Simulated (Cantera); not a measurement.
Standard-state values (1 bar) from the NASA 1993 polynomials, evaluated with Cantera. Values are per mole of reaction as written; species without (g) are pure solids or liquids, kept so even where they would boil at 1 bar.

Q: Between 300 and 1798 K, where is each reaction favourable under standard conditions?
- O2(g) + 4 Si + 2 N2(g) ⇌ 2 Si2N2O
- 2 Si3N4 + 5 CO2(g) ⇌ 6 SiO(g) + 4 N2O(g) + 5 C

A: 
- O2(g) + 4 Si + 2 N2(g) ⇌ 2 Si2N2O: ΔG° is -1724 kJ at 300 K and -878 kJ at 1798 K; it stays negative (K > 1). ΔH° is -2055 kJ and ΔS° -655 J/K at 1798 K.
- 2 Si3N4 + 5 CO2(g) ⇌ 6 SiO(g) + 4 N2O(g) + 5 C: ΔG° is 2916 kJ at 300 K and 1634 kJ at 1798 K; it stays positive (K < 1). ΔH° is 3112 kJ and ΔS° 822 J/K at 1798 K.
